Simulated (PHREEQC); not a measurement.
Part of a PHREEQC output (ion-association model, wateq4f.dat) (species under 1e-09 mol/kgw left out):

```
Initial solution 1.

-----------------------------Solution composition------------------------------

	Elements           Molality       Moles

	C(4)              2.300e-03   2.300e-03
	Cl                7.700e-04   7.700e-04
	N(-3)             2.300e-03   2.300e-03

----------------------------Description of solution----------------------------

                                       pH  =   6.602      Charge balance
                                       pe  =   4.000
                        Activity of water  =   1.000
                 Ionic strength (mol/kgw)  =   2.294e-03
                       Mass of water (kg)  =   1.000e+00
                 Total alkalinity (eq/kg)  =   1.530e-03
                       Total CO2 (mol/kg)  =   2.300e-03
                       Temperature (°C)  =  29.00
                  Electrical balance (eq)  =   2.838e-18
 Percent error, 100*(Cat-|An|)/(Cat+|An|)  =   0.00
                               Iterations  =   5
                                  Total H  = 1.110232e+02
                                  Total O  = 5.551234e+01

----------------------------Distribution of species----------------------------

                                               Log       Log       Log    mole V
   Species          Molality    Activity  Molality  Activity     Gamma  cm³/mol

   H+              2.628e-07   2.500e-07    -6.580    -6.602    -0.022      0.00
   OH-             5.681e-08   5.384e-08    -7.246    -7.269    -0.023     (0)
   H2O             5.551e+01   9.999e-01     1.744    -0.000     0.000     18.09
C(4)          2.300e-03
   HCO3-           1.523e-03   1.445e-03    -2.817    -2.840    -0.023     (0)
   CO2             7.767e-04   7.771e-04    -3.110    -3.110     0.000     (0)
   CO3-2           3.606e-07   2.927e-07    -6.443    -6.534    -0.091     (0)
Cl            7.700e-04
   Cl-             7.700e-04   7.298e-04    -3.114    -3.137    -0.023     (0)
N(-3)         2.300e-03
   NH4+            2.293e-03   2.175e-03    -2.640    -2.663    -0.023     (0)
   NH3             6.549e-06   6.549e-06    -5.184    -5.184     0.000     (0)

------------------------------Saturation indices-------------------------------

  Phase               SI** log IAP   log K(302 K,   1 atm)

  CO2(g)           -1.60     -3.11   -1.51  CO2
  H2(g)           -21.20    -24.37   -3.17  H2
  H2O(g)           -1.41     -0.00    1.41  H2O
  NH3(g)           -6.87     -5.18    1.69  NH3
  O2(g)           -39.44    -42.36   -2.92  O2

**For a gas, SI = log10(fugacity). Fugacity = pressure * phi / 1 atm.
  For ideal gases, phi = 1.
```

Task: What share of the C does its main species hold, and what mean charge does dissolved C carry?

Result: HCO3- holds 66 % of the C; over all its species the charge per C is -0.66.

Precipitation was switched off in this run. Rows of some solids may be left out of the saturation table. The pe isn't typed and stays at its default of 4, so the indices of metals, sulfur and redox gases mean little.
